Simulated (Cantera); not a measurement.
An adiabatic, constant-pressure homogeneous reactor starts with C2H4 : O2 : N2 = 1 : 4.23 : 15.9 (molar parts), at 1250 K and 473 Torr. Integrator tolerance rtol = 1e-08.

Detailed kinetics in Cantera: GRI-Mech 3.0 (53 species, 325 reactions). GRI-Mech 3.0 was tuned for natural gas; its chemistry of ethylene as a main component is partial and can be far from experiment.

```json
[
 {"quantity": "time of steepest temperature rise", "before": "0.243 ms", "after": "0.599 ms"},
 {"quantity": "temperature at 3.00 s", "before": "2548 K", "after": "2488 K"},
 {"quantity": "equilibrium temperature", "before": "2548 K", "after": "2488 K"},
 {"quantity": "x(C2H4) at 3.00 s", "before": "<1e-12 (gas-phase equilibrium <1e-12)", "after": "<1e-12 (gas-phase equilibrium <1e-12)"},
 {"quantity": "x(O2) at 3.00 s", "before": "0.0566 (gas-phase equilibrium 0.0566)", "after": "0.0583 (gas-phase equilibrium 0.0583)"},
 {"quantity": "x(C2H) at 3.00 s", "before": "<1e-12 (gas-phase equilibrium <1e-12)", "after": "<1e-12 (gas-phase equilibrium <1e-12)"},
 {"quantity": "x(H2) at 3.00 s", "before": "0.00328 (gas-phase equilibrium 0.00328)", "after": "0.00418 (gas-phase equilibrium 0.00418)"},
 {"quantity": "x(H2O2) at 3.00 s", "before": "1.21e-7 (gas-phase equilibrium 1.21e-7)", "after": "5.92e-8 (gas-phase equilibrium 5.92e-8)"},
 {"quantity": "x(C2H2) at 3.00 s", "before": "<1e-12 (gas-phase equilibrium <1e-12)", "after": "<1e-12 (gas-phase equilibrium <1e-12)"},
 {"quantity": "x(CH2CO) at 3.00 s", "before": "<1e-12 (gas-phase equilibrium <1e-12)", "after": "<1e-12 (gas-phase equilibrium <1e-12)"}
]
```

Problem. What was changed between the two runs?
A) pressure from 473 Torr to 11300 Torr
B) constant volume in place of constant pressure
C) O2 4.23 to 1.4 parts
D) pressure from 473 Torr to 150 Torr

Solution. D, pressure from 473 Torr to 150 Torr
